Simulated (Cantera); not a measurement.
Standard-state values (1 bar) from the NASA 1993 polynomials, evaluated with Cantera. Values are per mole of reaction as written; species without (g) are pure solids or liquids, kept so even where they would boil at 1 bar.

3 Si(g) + 4 N₂O(g) → 4 NO(g) + Si₃N₄, with ΔH° = -2056.1 kJ and ΔS° = -428.0 J/K at 300 K.

Task: How far is the shortcut ΔG° ≈ ΔH°(300 K) − T·ΔS°(300 K) from the full temperature-dependent value at 1075, 1125, 1175, 1225, 1275, 1325 K?

Result: 
```
T (K)  shortcut (kJ)  full (kJ)  difference (kJ)  difference in log10 K
-----  -------------  ---------  ---------------  ---------------------
1075         -1596.0    -1594.4             -1.6                   0.08
1125         -1574.5    -1573.0             -1.6                   0.07
1175         -1553.1    -1551.6             -1.6                   0.07
1225         -1531.7    -1530.2             -1.5                   0.06
1275         -1510.3    -1508.9             -1.4                   0.06
1325         -1488.9    -1487.7             -1.3                   0.05
```
The shortcut ignores the heat-capacity change of the reaction.
